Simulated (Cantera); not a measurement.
Standard-state values (1 bar) from the NASA 1993 polynomials, evaluated with Cantera. Values are per mole of reaction as written; species without (g) are pure solids or liquids, kept so even where they would boil at 1 bar. NbO: taken at fixed stoichiometry.

2 NbO + H₂O₂(g) = 2 NbO₂(g) + H₂(g), with ΔH° = 575.6 kJ and ΔS° = 349.9 J/K at 300 K.

Question: How far is the shortcut ΔG° ≈ ΔH°(300 K) − T·ΔS°(300 K) from the full temperature-dependent value at 2748, 2773, 2798, 2823, 2848, 2873, 2898 K?

Answer: 
| T (K) | shortcut (kJ) | full (kJ) | difference (kJ) | difference in log10 K | condensed phases |
|---|---|---|---|---|---|
| 2748 | -385.8 | -273.4 | -112.4 | 2.14 | NbO(l) |
| 2773 | -394.6 | -278.8 | -115.8 | 2.18 | NbO(l) |
| 2798 | -403.3 | -284.2 | -119.1 | 2.22 | NbO(l) |
| 2823 | -412.1 | -289.6 | -122.5 | 2.27 | NbO(l) |
| 2848 | -420.8 | -294.9 | -125.9 | 2.31 | NbO(l) |
| 2873 | -429.5 | -300.3 | -129.2 | 2.35 | NbO(l) |
| 2898 | -438.3 | -305.7 | -132.6 | 2.39 | NbO(l) |
The shortcut ignores heat capacities and the phase changes listed.
